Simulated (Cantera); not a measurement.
Charge: 1 mol Si, a varied amount of CO2, 25 mol H2, held at 75.0 Torr.

Equilibrium computed with Cantera from the NASA thermochemical tables; the gas is ideal and each condensed phase is pure. Candidate condensed phases: C, C6H6, C7H8, C8H18, H2O, Si, SiC, SiO2; 123 gas species. Mutual solubility and eutectic melting of coexisting phases are not modelled. The tables hold silica as quartz up to 1696 K and as liquid above; real silica turns to tridymite and cristobalite and melts near 1996 K. Rates play no part.

### Question
What condenses at these points (T in °C, n(CO2) in mol): (2000, 0.17); (1700, 0.48); (1400, 0.65); (2000, 0.31); (950, 0.75); (1550, 0.75); (1250, 0.48); (1400, 0.23)?

### Answer
```tsv
T (°C)	n(CO2) in mol	condensed phases	Si condensed (%)
2000	0.17	Si	56.3
1700	0.48	SiC	25.4
1400	0.65	SiC	17.5
2000	0.31	Si	41.8
950	0.75	C + SiC + SiO2	100.0
1550	0.75	SiC	12.5
1250	0.48	SiC + SiO2	86.5
1400	0.23	Si + SiC	56.1
```
